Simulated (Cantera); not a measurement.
Input (Python, Cantera) and output of one run.

```python
import numpy as np
import cantera as ct

gas_names = """
    TiCL3 CL
""".split()
cond_names = """
    Ti3O5(a) Ti3O5(b) Ti3O5(L) TiO(a) TiO(b) TiO(L)
""".split()


# ... load() reads the species with a 1 bar reference pressure and builds the phases ...
species = {s.name: s for s in load("nasa_gas.yaml", gas_names) + load("nasa_condensed.yaml", cond_names)}
# Each term lists the table entries of one substance; the one whose range holds T is used.
reactions = {
    'Ti3O5 + 2 TiCl3(g) = 6 Cl(g) + 5 TiO':
        [(-1, ['Ti3O5(a)', 'Ti3O5(b)', 'Ti3O5(L)']), (-2, ['TiCL3']), (6, ['CL']), (5, ['TiO(a)', 'TiO(b)', 'TiO(L)'])],
}


def pick(names, T):
    return next(species[n] for n in names if species[n].thermo.min_temp <= T <= species[n].thermo.max_temp)


results = []
for label, terms in reactions.items():
    print(label)
    print("     T/K   dH/kJ  dS/(J/K)   dG/kJ   log10 K")
    for T in [300, 1900, 2000, 2100, 2200, 2300, 2400, 2500, 2600, 2700, 2800, 2900]:
        used = [(nu, pick(names, T)) for nu, names in terms]
        dH = sum(nu * s.thermo.h(T) for nu, s in used) / 1e6
        dS = sum(nu * s.thermo.s(T) for nu, s in used) / 1e3
        dG = dH - T * dS / 1e3
        logK = -dG * 1e6 / (ct.gas_constant * T * np.log(10))
        results.append((label, T, dH, dS, dG, logK, [s.name for _, s in used]))
        print(f"{T:8g} {dH:8.1f} {dS:8.1f} {dG:8.1f} {logK:8.2f}")
```

Result:

```
Ti3O5 + 2 TiCl3(g) = 6 Cl(g) + 5 TiO
     T/K   dH/kJ  dS/(J/K)   dG/kJ   log10 K
     300   1552.4    402.2   1431.7  -249.28
    1900   1642.9    468.9    752.0   -20.67
    2000   1651.0    473.0    704.9   -18.41
    2100   1692.6    494.7    653.7   -16.26
    2200   1694.9    495.8    604.2   -14.34
    2300   1697.2    496.8    554.5   -12.59
    2400   1699.5    497.8    504.8   -10.99
    2500   1701.8    498.7    455.0    -9.51
    2600   1704.1    499.6    405.1    -8.14
    2700   1706.4    500.5    355.1    -6.87
    2800   1708.6    501.3    305.0    -5.69
    2900   1710.9    502.1    254.8    -4.59
```

Source: NASA polynomial tables (part measured, part estimated), evaluated in Cantera. TiO: taken at fixed stoichiometry. Condensed species are held in their standard states even where they would react or evaporate.
